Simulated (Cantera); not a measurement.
Input: 1 mol Si₃N₄, 0.84 mol O₂, a varied amount of H₂, equilibrated at 0.0825 Torr.

Cantera equilibrium calculation (NASA polynomials, part measured and part estimated; ideal gas, pure solids and liquids). Candidate condensed phases: H₂O, Si, SiO₂, Si₂N₂O, Si₃N₄; 35 gas species. Mutual solubility and eutectic melting of coexisting phases are not modelled. The tables hold silica as quartz up to 1696 K and as liquid above; real silica turns to tridymite and cristobalite and melts near 1996 K. Equilibrium is a limit: real reactors are often held back by kinetics, nucleation or transport.

Q: What condenses at these points (T in K, n(H₂) in mol): (1000, 620); (1700, 440); (1300, 620); (1600, 620); (1600, 500); (1400, 250); (900, 560); (1800, 130)?

A: 
```
T (K)  n(H₂) in mol  condensed phases  Si condensed (%)
-----  ------------  ----------------  ----------------
1000            620     SiO₂ + Si₂N₂O             100.0
1700            440          gas only               0.0
1300            620            Si₂N₂O              88.0
1600            620                Si              24.8
1600            500                Si              28.5
1400            250       Si + Si₂N₂O              58.6
900             560     SiO₂ + Si₂N₂O             100.0
1800            130          gas only               0.0
```
